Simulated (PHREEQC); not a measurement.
PHREEQC input (ion-association model, wateq4f.dat):

```
SOLUTION 1
  temp 25
  units mmol/kgw
  pH 7 charge
  N(5) 26.8
  Cu(2) 3.9
END
```

Output (species under 1e-10 mol/kgw left out):

```
Initial solution 1.

-----------------------------Solution composition------------------------------

	Elements           Molality       Moles

	Cu(2)             3.900e-03   3.900e-03
	N(5)              2.680e-02   2.680e-02

----------------------------Description of solution----------------------------

                                       pH  =   1.780      Charge balance
                                       pe  =   4.000
                        Activity of water  =   0.999
                 Ionic strength (mol/kgw)  =   3.070e-02
                       Mass of water (kg)  =   1.000e+00
                 Total alkalinity (eq/kg)  =  -1.900e-02
                       Temperature (°C)  =  25.00
                  Electrical balance (eq)  =   7.777e-13
 Percent error, 100*(Cat-|An|)/(Cat+|An|)  =   0.00
                               Iterations  =   8
                                  Total H  = 1.110314e+02
                                  Total O  = 5.558662e+01

----------------------------Distribution of species----------------------------

                                               Log       Log       Log    mole V
   Species          Molality    Activity  Molality  Activity     Gamma  cm³/mol

   H+              1.900e-02   1.659e-02    -1.721    -1.780    -0.059      0.00
   H2O             5.551e+01   9.992e-01     1.744    -0.000     0.000     18.07
Cu(2)         3.900e-03
   Cu+2            3.900e-03   2.115e-03    -2.409    -2.675    -0.266     (0)
   CuOH+           1.506e-09   1.274e-09    -8.822    -8.895    -0.073     (0)
N(5)          2.680e-02
   NO3-            2.680e-02   2.249e-02    -1.572    -1.648    -0.076     (0)

------------------------------Saturation indices-------------------------------

  Phase               SI** log IAP   log K(298 K,   1 atm)

  Cu(OH)2          -7.76      0.88    8.64  Cu(OH)2
  Cu2(OH)3NO3     -10.90     -1.66    9.24  Cu2(OH)3NO3
  H2(g)           -11.56    -14.71   -3.15  H2
  H2O(g)           -1.51     -0.00    1.51  H2O
  O2(g)           -60.07    -62.96   -2.89  O2
  Tenorite         -6.73      0.89    7.62  CuO

**For a gas, SI = log10(fugacity). Fugacity = pressure * phi / 1 atm.
  For ideal gases, phi = 1.
```

This is a speciation only: nothing precipitates in the calculation. Complexes and solids missing from the database can't appear. Rows of some solids may be left out of the saturation table. The pe isn't typed and stays at its default of 4, so the indices of metals, sulfur and redox gases mean little.
